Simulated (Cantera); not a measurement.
Source: NASA polynomial tables (part measured, part estimated), evaluated in Cantera. Values are per mole of reaction as written; species without (g) are pure solids or liquids, kept so even where they would boil at 1 bar.

H(g) + FeCl3 → HCl(g) + FeCl2

```csv
T (K),ΔH° (kJ),ΔS° (J/K),ΔG° (kJ),log10 K,condensed phases
300,-252.8,47.7,-267.1,46.50,"FeCl3(s), FeCl2(s)"
650,-305.2,-45.9,-275.3,22.13,"FeCl3(l), FeCl2(s)"
725,___,___,___,___,"FeCl3(l), FeCl2(s)"
800,-311.2,-54.2,-267.8,17.49,"FeCl3(l), FeCl2(s)"
875,-314.0,-57.6,-263.6,15.74,"FeCl3(l), FeCl2(s)"
950,-316.8,-60.7,-259.2,14.25,"FeCl3(l), FeCl2(s)"
1025,___,___,___,___,"FeCl3(l), FeCl2(l)"
1100,-276.9,-18.4,-256.6,12.19,"FeCl3(l), FeCl2(l)"
```

Task: Some entries are withheld; supply them.

Result: 
- 725, ΔH° (kJ): -308.2
- 725, ΔS° (J/K): -50.3
- 725, ΔG° (kJ): -271.7
- 725, log10 K: 19.58
- 1025, ΔH° (kJ): -275.4
- 1025, ΔS° (J/K): -17.0
- 1025, ΔG° (kJ): -258.0
- 1025, log10 K: 13.15
